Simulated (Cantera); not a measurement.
Cantera with NASA thermochemical tables; ideal gases at 1 bar, condensed phases pure. Values are per mole of reaction as written; species without (g) are pure solids or liquids, kept so even where they would boil at 1 bar.

Question: Between 473 and 1173 K, where is each reaction favourable under standard conditions?
- H₂(g) + 2 O(g) + 2 Cs(g) = 2 CsOH
- 6 CsOH = 6 Cs + 2 O₃(g) + 3 H₂(g)

Answer: 
- H₂(g) + 2 O(g) + 2 Cs(g) = 2 CsOH: ΔG° is -1200 kJ at 473 K and -835 kJ at 1173 K; it stays negative (K > 1). ΔH° is -1420 kJ and ΔS° -499 J/K at 1173 K.
- 6 CsOH = 6 Cs + 2 O₃(g) + 3 H₂(g): ΔG° is 2408 kJ at 473 K and 1985 kJ at 1173 K; it stays positive (K < 1). ΔH° is 2631 kJ and ΔS° 550 J/K at 1173 K.
